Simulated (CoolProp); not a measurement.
1-butene at 298.15 K and 0.127 MPa is throttled through a valve to 0.0666 MPa with no heat exchange. Each further row changes one setting.

Values from CoolProp's reference Helmholtz-energy equation of state, Lemmon 2005. It is a short technical equation, of lower accuracy than the large ones.

| case | temperature change (K) | final density (kg/m³) |
|---|---|---|
| as stated | -1.7 | 1.54 |
| outlet pressure 0.02 MPa | -3.0 | 0.460 |
| outlet pressure 0.0866 MPa | -1.1 | 2.02 |
